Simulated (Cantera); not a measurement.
# Nitride etching: Si3N4 + O2

Charge: 1 mol Si3N4, a varied amount of O2, equilibrated at 13.0 Pa.

Equilibrium computed with Cantera from the NASA thermochemical tables; the gas is ideal and each condensed phase is pure. Candidate condensed phases: Si, SiO2, Si2N2O, Si3N4; 16 gas species. Mutual solubility and eutectic melting of coexisting phases are not modelled. The tables hold silica as quartz up to 1696 K and as liquid above; real silica turns to tridymite and cristobalite and melts near 1996 K. Equilibrium is a limit: real reactors are often held back by kinetics, nucleation or transport.

**Question.** Map the stable condensed phases over T = 1400, 1450, 1500, 1550, 1600, 1650, 1700, 1750, 1800, 1850, 1900, 1950, 2000, 2050 K and n(O2) in mol = 0.89, 1, 1.2, 1.5, 1.7, 2, 2.4, 2.8, 3.3, 3.9.

**Answer.** 
```
T in K \ n(O2) in mol
         0.89    1  1.2  1.5  1.7    2  2.4  2.8  3.3  3.9
   2050     A    A    A    A    B    B    B    B    B    B
   2000     A    A    A    A    B    B    B    B    B    B
   1950     C    C    A    A    B    B    B    B    B    B
   1900     C    C    C    A    B    B    B    B    B    B
   1850     C    C    C    A    B    B    B    B    B    B
   1800     C    C    C    A    B    B    B    B    B    B
   1750     C    C    C    A    B    B    B    B    B    B
   1700     C    C    C    A    B    B    B    B    B    B
   1650     C    C    C    A    B    B    B    B    B    B
   1600     D    D    D    A    B    B    B    B    B    B
   1550     D    D    D    A    B    B    B    B    B    B
   1500     E    E    E    E    E    E    B    B    B    B
   1450     E    E    E    E    E    E    E    E    B    B
   1400     E    E    E    E    E    E    E    E    B    B
```
A: gas only; B: SiO2; C: Si; D: Si2N2O; E: SiO2 + Si2N2O.
